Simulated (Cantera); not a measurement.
Cantera with NASA thermochemical tables; ideal gases at 1 bar, condensed phases pure. Values are per mole of reaction as written; species without (g) are pure solids or liquids, kept so even where they would boil at 1 bar. VO: taken at fixed stoichiometry.

4 VO ⇌ 2 V + V2O4, with ΔH° = 299.9 kJ and ΔS° = 5.0 J/K at 300 K.

### Question
How far is the shortcut ΔG° ≈ ΔH°(300 K) − T·ΔS°(300 K) from the full temperature-dependent value at 850, 1050, 1250, 1450, 1650, 1850, 2050, 2250, 2450 K?

### Answer
```json
[
 {"T (K)": "850", "shortcut (kJ)": "295.6", "full (kJ)": "286.0", "difference (kJ)": "9.6", "difference in log10 K": "-0.59", "condensed phases": "VO(s), V(s), V2O4(s)"},
 {"T (K)": "1050", "shortcut (kJ)": "294.6", "full (kJ)": "282.7", "difference (kJ)": "12.0", "difference in log10 K": "-0.60", "condensed phases": "VO(s), V(s), V2O4(s)"},
 {"T (K)": "1250", "shortcut (kJ)": "293.6", "full (kJ)": "280.1", "difference (kJ)": "13.5", "difference in log10 K": "-0.56", "condensed phases": "VO(s), V(s), V2O4(s)"},
 {"T (K)": "1450", "shortcut (kJ)": "292.6", "full (kJ)": "278.5", "difference (kJ)": "14.2", "difference in log10 K": "-0.51", "condensed phases": "VO(s), V(s), V2O4(s)"},
 {"T (K)": "1650", "shortcut (kJ)": "291.6", "full (kJ)": "277.6", "difference (kJ)": "14.0", "difference in log10 K": "-0.44", "condensed phases": "VO(s), V(s), V2O4(s)"},
 {"T (K)": "1850", "shortcut (kJ)": "290.6", "full (kJ)": "275.6", "difference (kJ)": "15.0", "difference in log10 K": "-0.42", "condensed phases": "VO(s), V(s), V2O4(l)"},
 {"T (K)": "2050", "shortcut (kJ)": "289.6", "full (kJ)": "263.7", "difference (kJ)": "25.9", "difference in log10 K": "-0.66", "condensed phases": "VO(s), V(s), V2O4(l)"},
 {"T (K)": "2250", "shortcut (kJ)": "288.6", "full (kJ)": "269.9", "difference (kJ)": "18.7", "difference in log10 K": "-0.43", "condensed phases": "VO(l), V(l), V2O4(l)"},
 {"T (K)": "2450", "shortcut (kJ)": "287.6", "full (kJ)": "273.6", "difference (kJ)": "14.0", "difference in log10 K": "-0.30", "condensed phases": "VO(l), V(l), V2O4(l)"}
]
```
The shortcut ignores heat capacities and the phase changes listed.
